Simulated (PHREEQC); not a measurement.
PHREEQC input (ion-association model, phreeqc.dat):

```
SOLUTION 1
  temp 25
  units mol/kgw
  pH 7 charge
  Cl 0.052
  S(6) 0.00011
  K 0.00022
  Na 0.033
END
```

Output (species under 1e-12 mol/kgw left out):

```
Initial solution 1.

-----------------------------Solution composition------------------------------

	Elements           Molality       Moles

	Cl                5.200e-02   5.200e-02
	K                 2.200e-04   2.200e-04
	Na                3.300e-02   3.300e-02
	S(6)              1.100e-04   1.100e-04

----------------------------Description of solution----------------------------

                                       pH  =   1.792      Charge balance
                                       pe  =   4.000
    Specific Conductance (µS/cm,  25°C)  = 10650
                        Density (g/cm³)  =   0.99876
                               Volume (L)  =   1.00388
                        Activity of water  =   0.998
                 Ionic strength (mol/kgw)  =   5.222e-02
                       Mass of water (kg)  =   1.000e+00
                 Total alkalinity (eq/kg)  =  -1.900e-02
                       Temperature (°C)  =  25.00
                  Electrical balance (eq)  =   1.892e-14
 Percent error, 100*(Cat-|An|)/(Cat+|An|)  =   0.00
                               Iterations  =   9
                                  Total H  = 1.110314e+02
                                  Total O  = 5.550666e+01

----------------------------Distribution of species----------------------------

                                               Log       Log       Log    mole V
   Species          Molality    Activity  Molality  Activity     Gamma  cm³/mol

   H+              1.895e-02   1.615e-02    -1.722    -1.792    -0.070      0.00
   H2O             5.551e+01   9.982e-01     1.744    -0.001     0.000     18.07
Cl            5.200e-02
   Cl-             5.200e-02   4.220e-02    -1.284    -1.375    -0.091     18.26
K             2.200e-04
   K+              2.200e-04   1.782e-04    -3.658    -3.749    -0.092      9.17
   KSO4-           3.897e-08   3.220e-08    -7.409    -7.492    -0.083     34.29
Na            3.300e-02
   Na+             3.300e-02   2.713e-02    -1.482    -1.566    -0.085     -1.20
   NaSO4-          4.234e-06   3.498e-06    -5.373    -5.456    -0.083     15.49
S(6)          1.100e-04
   SO4-2           5.641e-05   2.572e-05    -4.249    -4.590    -0.341     15.26
   HSO4-           4.932e-05   4.038e-05    -4.307    -4.394    -0.087     40.46
   NaSO4-          4.234e-06   3.498e-06    -5.373    -5.456    -0.083     15.49
   KSO4-           3.897e-08   3.220e-08    -7.409    -7.492    -0.083     34.29

------------------------------Saturation indices-------------------------------

  Phase               SI** log IAP   log K(298 K,   1 atm)

  H2(g)           -11.63    -14.73   -3.10  H2
  H2O(g)           -1.50     -0.00    1.50  H2O
  Halite           -4.51     -2.94    1.57  NaCl
  O2(g)           -60.02    -62.91   -2.89  O2
  Sylvite          -6.02     -5.12    0.90  KCl

**For a gas, SI = log10(fugacity). Fugacity = pressure * phi / 1 atm.
  For ideal gases, phi = 1.
```

Precipitation was switched off in this run. Complexes and solids missing from the database can't appear. Rows of some solids may be left out of the saturation table. The pe isn't typed and stays at its default of 4, so the indices of metals, sulfur and redox gases mean little.
